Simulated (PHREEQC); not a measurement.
PHREEQC input (ion-association model, wateq4f.dat):

```
SOLUTION 1
  temp 25
  units mmol/kgw
  pH 7 charge
  B 38
  F 154.8
  N(-3) 40.8
END
```

Output:

```
Initial solution 1.

-----------------------------Solution composition------------------------------

	Elements           Molality       Moles

	B                 3.800e-02   3.800e-02
	F                 1.548e-01   1.548e-01
	N(-3)             4.080e-02   4.080e-02

----------------------------Description of solution----------------------------

                                       pH  =   3.045      Charge balance
                                       pe  =   4.000
                        Activity of water  =   0.998
                 Ionic strength (mol/kgw)  =   4.185e-02
                       Mass of water (kg)  =   1.000e+00
                 Total alkalinity (eq/kg)  =  -1.140e-01
                       Temperature (°C)  =  25.00
                  Electrical balance (eq)  =  -5.300e-14
 Percent error, 100*(Cat-|An|)/(Cat+|An|)  =  -0.00
                               Iterations  =  10
                                  Total H  = 1.111885e+02
                                  Total O  = 5.551263e+01

----------------------------Distribution of species----------------------------

                                               Log       Log       Log    mole V
   Species          Molality    Activity  Molality  Activity     Gamma  cm³/mol

   H+              1.046e-03   9.008e-04    -2.980    -3.045    -0.065      0.00
   OH-             1.348e-11   1.110e-11   -10.870   -10.955    -0.084     (0)
   H2O             5.551e+01   9.985e-01     1.744    -0.001     0.000     18.07
B             3.800e-02
   BF4-            3.404e-02   2.771e-02    -1.468    -1.557    -0.089     (0)
   BF3OH-          2.415e-03   1.966e-03    -2.617    -2.706    -0.089     (0)
   H3BO3           9.059e-04   9.147e-04    -3.043    -3.039     0.004     (0)
   BF2(OH)2-       6.363e-04   5.180e-04    -3.196    -3.286    -0.089     (0)
   BF(OH)3-        1.716e-06   1.397e-06    -5.766    -5.855    -0.089     (0)
   H2BO3-          7.178e-10   5.843e-10    -9.144    -9.233    -0.089     (0)
F             1.548e-01
   BF4-            3.404e-02   2.771e-02    -1.468    -1.557    -0.089     (0)
   HF              5.133e-03   5.182e-03    -2.290    -2.285     0.004     (0)
   F-              4.660e-03   3.836e-03    -2.332    -2.416    -0.084     (0)
   BF3OH-          2.415e-03   1.966e-03    -2.617    -2.706    -0.089     (0)
   BF2(OH)2-       6.363e-04   5.180e-04    -3.196    -3.286    -0.089     (0)
   HF2-            9.265e-05   7.628e-05    -4.033    -4.118    -0.084     (0)
   H2F2            6.932e-05   6.999e-05    -4.159    -4.155     0.004     (0)
   BF(OH)3-        1.716e-06   1.397e-06    -5.766    -5.855    -0.089     (0)
H(0)          1.138e-17
   H2              5.690e-18   5.745e-18   -17.245   -17.241     0.004     (0)
N(-3)         4.080e-02
   NH4+            4.080e-02   3.392e-02    -1.389    -1.470    -0.080     (0)
   NH3             2.146e-08   2.146e-08    -7.668    -7.668     0.000     (0)
O(0)          0.000e+00
   O2              0.000e+00   0.000e+00   -57.904   -57.900     0.004     (0)

------------------------------Saturation indices-------------------------------

  Phase               SI** log IAP   log K(298 K,   1 atm)

  H2(g)           -14.09    -17.24   -3.15  H2
  H2O(g)           -1.51     -0.00    1.51  H2O
  NH3(g)           -9.44     -7.67    1.77  NH3
  O2(g)           -55.01    -57.90   -2.89  O2

**For a gas, SI = log10(fugacity). Fugacity = pressure * phi / 1 atm.
  For ideal gases, phi = 1.
```

Precipitation was switched off in this run. Species that the database lacks are ignored. Real BF4- forms and hydrolyses slowly; the run takes it at equilibrium. Rows of some solids may be left out of the saturation table. The pe isn't typed and stays at its default of 4, so the indices of metals, sulfur and redox gases mean little.
